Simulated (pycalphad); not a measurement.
# Effect of Si content in Al-Si

All values are pycalphad results on the COST 507 light-alloy database (1999) (1 atm), not direct measurements. These are 1990s assessments: newer ones move some temperatures and phases. Phase fractions are per mole of atoms.

```
alloy              liquidus (°C)   first solid  solidus (°C)                phases at 727 °C
-----------------  -------------  ------------  ------------  ------------------------------
Al-13.67Si (wt.%)            595  diamond (Si)           577                     liquid 1.00
Al-20.44Si (wt.%)            695  diamond (Si)           577                     liquid 1.00
Al-27.19Si (wt.%)            785  diamond (Si)           577  liquid 0.94, diamond (Si) 0.06
Al-40.56Si (wt.%)            949  diamond (Si)           577  liquid 0.78, diamond (Si) 0.22
Al-53.8Si (wt.%)            1091  diamond (Si)           577  liquid 0.61, diamond (Si) 0.39
Al-79.85Si (wt.%)           1304  diamond (Si)           577  diamond (Si) 0.73, liquid 0.27
```
